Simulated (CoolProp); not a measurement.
The fluid at 298.15 K and 0.998 MPa is compressed adiabatically to 4.95 MPa with isentropic efficiency 0.85. The same conditions are run with several fluids, on thermodynamics alone (safety and materials aside).

The numbers come from the reference Helmholtz-energy equation of state of each fluid (CHF3 (R23): Penoncello 2003; nitrogen: Span 2000; dry air: Lemmon 2000; CH2F2 (R32): Tillner-Roth 1997) in CoolProp. Blends and air are pseudo-pure fits.

```csv
fluid,work (kJ/kg),final temperature (K),final phase,final density (kg/m³)
CHF3 (R23),68.3,402.4,supercritical,119
nitrogen,213,…,supercritical,32.6
dry air,206,…,supercritical,33.8
CH2F2 (R32),88.2,419.8,gas,…
```

Question: Complete the blanks.

Answer: 
- nitrogen, final temperature (K): 501.7
- dry air, final temperature (K): 500.9
- CH2F2 (R32), final density (kg/m³): 90.3
